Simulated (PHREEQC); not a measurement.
Predominance of As at 25 °C: total As 5e-05 mol/kgw, in an inert sodium salt; pH is set by adding NaOH or an inert acid, and the ionic strength runs from 0.10 to 0.24 mol/kgw over the map. No CO2 enters from the air. The second axis is pe, inside the stability field of water, with full redox equilibrium. The run lets Arsenolite, As_native precipitate or redissolve, and no other solid.  Each point names the form that holds most of the As.

All values are PHREEQC results (ion-association model, wateq4f.dat), not measurements.

Q: At pe = 2, how does the predominant form change with pH (grid from 1 to 13, step 1)?

A: H3AsO3 (aq) at pH 1 to 5; H2AsO4- at pH 6; HAsO4-2 at pH 7 to 11; AsO4-3 at pH 12 to 13.

Q: At pe = -1, how does the predominant form change with pH (grid from 2 to 13, step 1)?

A: As_native (solid) at pH 2 to 3; H3AsO3 (aq) at pH 4 to 7; HAsO4-2 at pH 8 to 11; AsO4-3 at pH 12 to 13.

Phases and species missing from the database can't appear, and slow reactions may keep a real system off this map.
